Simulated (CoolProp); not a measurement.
The fluid at 293.15 K and 0.0182 MPa flows at 9.8 m/s in a round tube of 2 mm bore and 15 µm roughness, fully developed (64/Re and Nu = 3.66 if laminar; Colebrook and Gnielinski if turbulent). The same conditions are run with several fluids, on thermodynamics alone (safety and materials aside).

Computed with CoolProp (reference Helmholtz-energy equation of state of each fluid (isopentane: Lemmon 2006; CHF3 (R23): Penoncello 2003; dry air: Lemmon 2000)). Blends and air are pseudo-pure fits.

```
fluid       Reynolds number  Darcy friction factor  pressure drop (Pa/m)  heat-transfer coefficient (W/(m² K))  mass flow (kg/h)
----------  ---------------  ---------------------  --------------------  ------------------------------------  ----------------
isopentane             1550             (withheld)                   537                                  25.4            0.0602
CHF3 (R23)              699             (withheld)            (withheld)                                  24.2            0.0580
dry air                 233                  0.275                  1430                                  47.3            0.0240
```

Task: Some entries are withheld; supply them.

Result: 
- isopentane, Darcy friction factor: 0.0412
- CHF3 (R23), Darcy friction factor: 0.0915
- CHF3 (R23), pressure drop (Pa/m): 1150

Transport values come from each fluid's own correlations; those of isopentane are estimates that may be off by 10 % or more.
